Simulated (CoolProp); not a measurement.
A single-stage vapour-compression cycle with the fluid: evaporating at 234.15 K (dew point), condensing at 255.15 K (bubble point), superheat 10 K, subcooling 8 K, compressor efficiency 0.8, no pressure losses. The same conditions are run with several fluids, on thermodynamics alone (safety and materials aside).

Model: reference Helmholtz-energy equation of state of each fluid (R125: Lemmon 2005; C2F6 (R116): Lemmon 2006; CHF3 (R23): Penoncello 2003; R142b: Lemmon 2006; sulfur hexafluoride: Guder 2009; R236FA: Pan 2012), in CoolProp.

```csv
fluid,cooling COP,pressure ratio,discharge temperature (K),refrigerating effect (kJ/kg),volumetric capacity (kJ/m³)
R125,8.60,2.34,…,151,1460
C2F6 (R116),8.25,1.99,266.6,90.3,…
CHF3 (R23),8.02,…,284.9,189,5450
R142b,8.63,…,280.3,…,292
sulfur hexafluoride,8.49,2.08,…,100,2780
R236FA,8.74,3.10,270.9,170,…
```

Q: Fill in the missing entries.

A: 
- R125, discharge temperature (K): 271.9
- C2F6 (R116), volumetric capacity (kJ/m³): 3940
- CHF3 (R23), pressure ratio: 2.03
- R142b, pressure ratio: 2.77
- R142b, refrigerating effect (kJ/kg): 231
- sulfur hexafluoride, discharge temperature (K): 268.9
- R236FA, volumetric capacity (kJ/m³): 200
